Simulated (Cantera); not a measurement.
Input: 1 mol acetone, 1 mol O₂, 0.18 mol N₂, at 2402 °C and 0.113 Torr.

Method: chemical equilibrium by Gibbs-energy minimisation in Cantera with the NASA 1993 tables (ideal gas, pure condensed phases). The feed counts by its element totals alone. Equilibrium is a limit: real reactors are often held back by kinetics, nucleation or transport.

| species | before | after |
|---|---|---|
| H | 0.624 | 0.533 |
| CO | 0.334 | 0.284 |
| O | 6.14e-6 | 0.138 |
| H₂ | 0.0219 | 0.0160 |
| N₂ | 0.0200 | 0.0169 |
| O₂ | <1e-9 | 0.00269 |
| NO | 2.47e-8 | 0.000508 |
| OH | 3.37e-7 | 0.00644 |
| CO₂ | 1.08e-7 | 0.00206 |
| H₂O | 4.73e-8 | 0.000772 |
| N | 1.54e-5 | 1.41e-5 |
Gas species are given as mole fractions.

What was changed between the two runs?
A) O₂ from 1 to 0.0095 mol
B) O₂ from 1 to 1.8 mol
C) pressure from 0.113 Torr to 0.150 Torr
D) O₂ from 1 to 0.036 mol

B, O₂ from 1 to 1.8 mol
